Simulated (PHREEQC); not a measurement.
Part of a PHREEQC output (ion-association model, phreeqc.dat) (species under 1e-09 mol/kgw left out):

```
Initial solution 1.

-----------------------------Solution composition------------------------------

	Elements           Molality       Moles

	C(4)              3.884e-04   3.884e-04  Equilibrium with CO2(g)
	Cl                1.633e-02   1.633e-02
	Cu(2)             7.800e-03   7.800e-03
	Mn(2)             1.000e-02   1.000e-02
	S(6)              1.000e-02   1.000e-02

----------------------------Description of solution----------------------------

                                       pH  =   3.307      Charge balance
                                       pe  =   4.000
    Specific Conductance (µS/cm,  20°C)  = 2796
                        Density (g/cm³)  =   1.00064
                               Volume (L)  =   1.00196
                        Activity of water  =   0.999
                 Ionic strength (mol/kgw)  =   4.908e-02
                       Mass of water (kg)  =   1.000e+00
                 Total alkalinity (eq/kg)  =  -7.300e-04
                       Total CO2 (mol/kg)  =   3.884e-04
                       Temperature (°C)  =  20.00
                  Electrical balance (eq)  =  -3.634e-14
 Percent error, 100*(Cat-|An|)/(Cat+|An|)  =  -0.00
                               Iterations  =  14
                                  Total H  = 1.110132e+02
                                  Total O  = 5.554699e+01

----------------------------Distribution of species----------------------------

                                               Log       Log       Log    mole V
   Species          Molality    Activity  Molality  Activity     Gamma  cm³/mol

   H+              5.765e-04   4.932e-04    -3.239    -3.307    -0.068      0.00
   H2O             5.551e+01   9.993e-01     1.744    -0.000     0.000     18.05
C(4)          3.884e-04
   CO2             3.872e-04   3.916e-04    -3.412    -3.407     0.005     34.19
   CuHCO3+         5.872e-07   4.836e-07    -6.231    -6.315    -0.084     (0)
   HCO3-           3.964e-07   3.294e-07    -6.402    -6.482    -0.080     24.57
   MnHCO3+         1.370e-07   1.134e-07    -6.863    -6.945    -0.082     (0)
   (CO2)2          2.349e-09   2.375e-09    -8.629    -8.624     0.005     68.37
Cl            1.633e-02
   Cl-             1.598e-02   1.305e-02    -1.796    -1.884    -0.088     18.08
   MnCl+           2.483e-04   2.054e-04    -3.605    -3.687    -0.082     -4.32
   CuCl+           9.801e-05   8.025e-05    -4.009    -4.096    -0.087      2.21
   MnCl2           1.158e-06   1.171e-06    -5.936    -5.932     0.005     92.48
   CuCl2           5.265e-07   5.325e-07    -6.279    -6.274     0.005     24.79
   MnCl3-          5.086e-09   4.209e-09    -8.294    -8.376    -0.082     43.82
Cu(2)         7.800e-03
   Cu+2            6.012e-03   2.930e-03    -2.221    -2.533    -0.312    -26.10
   CuSO4           1.689e-03   1.708e-03    -2.772    -2.768     0.005     12.42
   CuCl+           9.801e-05   8.025e-05    -4.009    -4.096    -0.087      2.21
   CuHCO3+         5.872e-07   4.836e-07    -6.231    -6.315    -0.084     (0)
   CuCl2           5.265e-07   5.325e-07    -6.279    -6.274     0.005     24.79
   CuOH+           7.250e-08   5.936e-08    -7.140    -7.226    -0.087     (0)
   Cu2(OH)2+2      2.023e-09   9.307e-10    -8.694    -9.031    -0.337     (0)
Mn(2)         1.000e-02
   Mn+2            7.927e-03   3.863e-03    -2.101    -2.413    -0.312    -18.85
   MnSO4           1.823e-03   1.844e-03    -2.739    -2.734     0.005     24.92
   MnCl+           2.483e-04   2.054e-04    -3.605    -3.687    -0.082     -4.32
   MnCl2           1.158e-06   1.171e-06    -5.936    -5.932     0.005     92.48
   MnHCO3+         1.370e-07   1.134e-07    -6.863    -6.945    -0.082     (0)
   MnCl3-          5.086e-09   4.209e-09    -8.294    -8.376    -0.082     43.82
S(6)          1.000e-02
   SO4-2           6.334e-03   2.957e-03    -2.198    -2.529    -0.331     14.48
   MnSO4           1.823e-03   1.844e-03    -2.739    -2.734     0.005     24.92
   CuSO4           1.689e-03   1.708e-03    -2.772    -2.768     0.005     12.42
   HSO4-           1.547e-04   1.274e-04    -3.810    -3.895    -0.084     40.08

------------------------------Saturation indices-------------------------------

  Phase               SI** log IAP   log K(293 K,   1 atm)

  CO2(g)           -2.00     -3.41   -1.41  CO2	 Pressure   0.0 atm, phi 1.000
  H2(g)           -14.65    -17.74   -3.09  H2
  H2O(g)           -1.63     -0.00    1.63  H2O
  Hausmannite     -35.07     27.22   62.29  Mn3O4
  Manganite       -13.83     11.51   25.34  MnOOH
  O2(g)           -55.68    -58.54   -2.85  O2
  Pyrochroite     -11.00      4.20   15.20  Mn(OH)2
  Pyrolusite      -23.38     18.81   42.19  MnO2:H2O
  Rhodochrosite    -4.85    -15.96  -11.11  MnCO3

**For a gas, SI = log10(fugacity). Fugacity = pressure * phi / 1 atm.
  For ideal gases, phi = 1.
```

What share of the Mn does its main species hold, and what mean charge does dissolved Mn carry?

Mn+2 holds 79 % of the Mn; over all its species the charge per Mn is 1.61.

Precipitation was switched off in this run. Rows of some solids may be left out of the saturation table. The pe isn't typed and stays at its default of 4, so the indices of metals, sulfur and redox gases mean little.
